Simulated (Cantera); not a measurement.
Cantera run, input and output.

```python
import numpy as np
import cantera as ct

gas = ct.Solution("gri30.yaml")


def delay(T, t_max=10):
    gas.TPX = T, 500000, {'C2H4': 1, 'O2': 2.73, 'N2': 10.3}
    reactor = ct.IdealGasConstPressureReactor(gas, clone=False)
    net = ct.ReactorNet([reactor])
    net.rtol, net.atol = 1e-8, 1e-16
    while net.time < t_max:
        t_old, T_old = net.time, reactor.T
        net.step()
        if reactor.T > T + 400:  # ignition: a rise of 400 K
            return t_old + (T + 400 - T_old) / (reactor.T - T_old) * (net.time - t_old)
    return np.nan


taus = []
for T in [1075, 1150, 1225, 1300, 1375, 1450]:
    taus.append(delay(T))
    print(f"T0 = {T:6g} K   tau = {taus[-1]:.4e} s")
```

It prints:

```
T0 =   1075 K   tau = 2.3076e-02 s
T0 =   1150 K   tau = 2.9462e-03 s
T0 =   1225 K   tau = 4.0711e-04 s
T0 =   1300 K   tau = 7.6236e-05 s
T0 =   1375 K   tau = 2.3031e-05 s
T0 =   1450 K   tau = 1.1542e-05 s
```

Computed with Cantera and GRI-Mech 3.0 (53 species, 325 reactions). GRI-Mech 3.0 was tuned for natural gas; its chemistry of ethylene as a main component is partial and can be far from experiment.
